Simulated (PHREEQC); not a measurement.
Part of a PHREEQC output (ion-association model, phreeqc.dat) (species under 1e-09 mol/kgw left out):

```
Initial solution 1.

-----------------------------Solution composition------------------------------

	Elements           Molality       Moles

	B                 3.900e-03   3.900e-03
	Cu(2)             2.400e-02   2.400e-02
	N(5)              1.300e-04   1.300e-04
	S(6)              2.400e-02   2.400e-02

----------------------------Description of solution----------------------------

                                       pH  =   4.168      Charge balance
                                       pe  =   4.000
    Specific Conductance (µS/cm,  25°C)  = 3033
                        Density (g/cm³)  =   1.00100
                               Volume (L)  =   1.00308
                        Activity of water  =   0.999
                 Ionic strength (mol/kgw)  =   5.982e-02
                       Mass of water (kg)  =   1.000e+00
                 Total alkalinity (eq/kg)  =  -1.300e-04
                       Temperature (°C)  =  25.00
                  Electrical balance (eq)  =   3.214e-11
 Percent error, 100*(Cat-|An|)/(Cat+|An|)  =   0.00
                               Iterations  =   8
                                  Total H  = 1.110243e+02
                                  Total O  = 5.561431e+01

----------------------------Distribution of species----------------------------

                                               Log       Log       Log    mole V
   Species          Molality    Activity  Molality  Activity     Gamma  cm³/mol

   H+              8.026e-05   6.794e-05    -4.095    -4.168    -0.072      0.00
   H2O             5.551e+01   9.993e-01     1.744    -0.000     0.000     18.07
B             3.900e-03
   H3BO3           3.900e-03   3.954e-03    -2.409    -2.403     0.006     39.23
   H2BO3-          4.130e-08   3.349e-08    -7.384    -7.475    -0.091     (0)
Cu(2)         2.400e-02
   Cu+2            1.495e-02   6.885e-03    -1.825    -2.162    -0.337    -26.08
   CuSO4           9.050e-03   9.175e-03    -2.043    -2.037     0.006     13.09
   CuOH+           1.258e-06   1.013e-06    -5.900    -5.995    -0.094     (0)
   Cu2(OH)2+2      1.038e-06   4.487e-07    -5.984    -6.348    -0.364     (0)
   Cu(OH)2         3.069e-08   3.112e-08    -7.513    -7.507     0.006     (0)
N(5)          1.300e-04
   NO3-            1.300e-04   1.031e-04    -3.886    -3.987    -0.101     29.70
S(6)          2.400e-02
   SO4-2           1.490e-02   6.527e-03    -1.827    -2.185    -0.358     15.32
   CuSO4           9.050e-03   9.175e-03    -2.043    -2.037     0.006     13.09
   HSO4-           5.317e-05   4.312e-05    -4.274    -4.365    -0.091     40.47

------------------------------Saturation indices-------------------------------

  Phase               SI** log IAP   log K(298 K,   1 atm)

  H2(g)           -16.38    -19.49   -3.10  H2
  H2O(g)           -1.50     -0.00    1.50  H2O
  O2(g)           -50.52    -53.41   -2.89  O2

**For a gas, SI = log10(fugacity). Fugacity = pressure * phi / 1 atm.
  For ideal gases, phi = 1.
```

Task: What share of the S does its main species hold, and what mean charge does dissolved S carry?

Result: SO4-2 holds 62 % of the S; over all its species the charge per S is -1.24.

Precipitation was switched off in this run. Rows of some solids may be left out of the saturation table. The pe isn't typed and stays at its default of 4, so the indices of metals, sulfur and redox gases mean little.
